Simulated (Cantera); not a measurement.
Input (Python, Cantera):

```python
import numpy as np
import cantera as ct

gas = ct.Solution("gri30.yaml")
gas.TPX = 1300, 500000, {'CH2O': 0.014, 'O2': 0.023, 'N2': 1}
reactor = ct.IdealGasConstPressureReactor(gas, energy="off", clone=False)
net = ct.ReactorNet([reactor])
net.rtol, net.atol = 1e-08, 1e-18
show = ['CH2O', 'O2', 'HO2', 'H2O2', 'CH3', 'NO']
times = np.geomspace(1e-05, 80, 12)

steps = ct.SolutionArray(gas, extra=["t"])
rows = []
print(f"{'t/s':>10s}{'T/K':>9s}{'P/Pa':>11s}" + "".join(f"{s:>11s}" for s in show))
for t in times:
    while net.time < t:
        t_next = net.step()
        steps.append(gas.state, t=t_next)
    rows.append([np.interp(t, steps.t, y) for y in (steps.T, steps.P, *steps(*show).X.T)])
    print(f"{t:10.3e}{rows[-1][0]:9.1f}{rows[-1][1]:11.4g}" + "".join(f"{x:11.3e}" for x in rows[-1][2:]))
rate = np.gradient(steps.T, steps.t)
print("integrator steps:", len(steps.t))
if steps.T.max() > steps.T[0] + 200:
    print(f"time of steepest temperature rise: {steps.t[rate.argmax()]:.4e} s")
gas.TPX = 1300, 500000, {'CH2O': 0.014, 'O2': 0.023, 'N2': 1}
gas.equilibrate("TP")
print(f"equilibrium (TP): T = {gas.T:.1f} K  " + "  ".join(f"{s} {gas[s].X[0]:.3e}" for s in show))
```

It prints:

```
       t/s      T/K       P/Pa       CH2O         O2        HO2       H2O2        CH3         NO
 1.000e-05   1300.0      5e+05  1.349e-02  2.217e-02  5.874e-06  1.280e-06  5.185e-13  4.821e-17
 4.242e-05   1300.0      5e+05  1.328e-02  2.205e-02  6.485e-05  3.188e-05  7.161e-11  4.888e-15
 1.799e-04   1300.0      5e+05  1.669e-03  1.798e-02  1.748e-04  1.176e-04  1.322e-09  3.990e-11
 7.632e-04   1300.0      5e+05  3.004e-11  1.162e-02  1.050e-05  3.715e-07  3.062e-15  3.288e-07
 3.238e-03   1300.0      5e+05  8.226e-13  9.320e-03  4.519e-06  1.172e-07  1.559e-19  4.104e-07
 1.373e-02   1300.0      5e+05  1.027e-15  8.724e-03  5.825e-07  1.393e-08 -7.156e-18  4.298e-07
 5.825e-02   1300.0      5e+05  4.123e-20  8.679e-03  2.290e-08  1.344e-09  1.961e-18  4.537e-07
 2.471e-01   1300.0      5e+05 -2.491e-20  8.678e-03  2.589e-09  2.650e-10  4.157e-20  4.627e-07
 1.048e+00   1300.0      5e+05 -1.600e-21  8.678e-03  1.889e-09  1.548e-10 -9.074e-25  4.633e-07
 4.446e+00   1300.0      5e+05  1.324e-22  8.678e-03  1.886e-09  1.542e-10  4.394e-30  4.635e-07
 1.886e+01   1300.0      5e+05  1.324e-22  8.678e-03  1.886e-09  1.542e-10  3.708e-30  4.643e-07
 8.000e+01   1300.0      5e+05  1.324e-22  8.678e-03  1.886e-09  1.542e-10  1.939e-30  4.675e-07
integrator steps: 2083
equilibrium (TP): T = 1300.0 K  CH2O 1.331e-22  O2 8.634e-03  HO2 1.879e-09  H2O2 1.538e-10  CH3 3.074e-35  NO 8.926e-05
```

Model: GRI-Mech 3.0 (53 species, 325 reactions), integrated in Cantera.
